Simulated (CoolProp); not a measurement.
A single-stage vapour-compression cycle with the fluid: evaporating at 259.15 K (dew point), condensing at 295.15 K (bubble point), superheat 5 K, subcooling 2 K, compressor efficiency 0.6, no pressure losses. The same conditions are run with several fluids, on thermodynamics alone (safety and materials aside).

Values from CoolProp's reference Helmholtz-energy equation of state of each fluid (chloromethane (R40): Thol 2014; isopentane: Lemmon 2006; sulfur hexafluoride: Guder 2009; R123: Younglove 1994; R134a: Tillner-Roth 1994; ethane: Bücker 2006).

Question: Rank chloromethane (R40), isopentane, sulfur hexafluoride, R123, R134a, ethane by cooling COP, highest first.

Answer: R123 (3.89), isopentane (3.85), chloromethane (R40) (3.78), R134a (3.73), sulfur hexafluoride (3.06), ethane (2.82)

| fluid | pressure ratio | discharge temperature (K) | refrigerating effect (kJ/kg) | volumetric capacity (kJ/m³) |
|---|---|---|---|---|
| chloromethane (R40) | 3.44 | 381.0 | 368 | 1360 |
| isopentane | 4.55 | 315.2 | 307 | 185 |
| sulfur hexafluoride | 2.64 | 308.7 | 60.8 | 4010 |
| R123 | 4.94 | 326.0 | 156 | 182 |
| R134a | 3.56 | 324.1 | 167 | 1400 |
| ethane | 2.35 | 328.2 | 236 | 6950 |
